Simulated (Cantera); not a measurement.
Source: NASA polynomial tables (part measured, part estimated), evaluated in Cantera. Values are per mole of reaction as written; species without (g) are pure solids or liquids, kept so even where they would boil at 1 bar.

2 BN + 3 HF(g) = NF3(g) + NH3(g) + 2 B

```json
[
 {"T (K)": "1373", "ΔH° (kJ)": "1145.4", "ΔS° (J/K)": "-85.1", "ΔG° (kJ)": "1262.3", "log10 K": "-48.02"},
 {"T (K)": "1473", "ΔH° (kJ)": "[?]", "ΔS° (J/K)": "[?]", "ΔG° (kJ)": "[?]", "log10 K": "[?]"},
 {"T (K)": "1573", "ΔH° (kJ)": "1147.6", "ΔS° (J/K)": "-83.6", "ΔG° (kJ)": "1279.2", "log10 K": "-42.48"},
 {"T (K)": "1673", "ΔH° (kJ)": "1148.9", "ΔS° (J/K)": "-82.8", "ΔG° (kJ)": "1287.5", "log10 K": "-40.20"},
 {"T (K)": "1773", "ΔH° (kJ)": "[?]", "ΔS° (J/K)": "[?]", "ΔG° (kJ)": "[?]", "log10 K": "[?]"},
 {"T (K)": "1873", "ΔH° (kJ)": "1151.6", "ΔS° (J/K)": "-81.3", "ΔG° (kJ)": "1303.9", "log10 K": "-36.36"}
]
```

Complete the blanks.


- 1473, ΔH° (kJ): 1146.5
- 1473, ΔS° (J/K): -84.4
- 1473, ΔG° (kJ): 1270.8
- 1473, log10 K: -45.06
- 1773, ΔH° (kJ): 1150.2
- 1773, ΔS° (J/K): -82.1
- 1773, ΔG° (kJ): 1295.7
- 1773, log10 K: -38.17
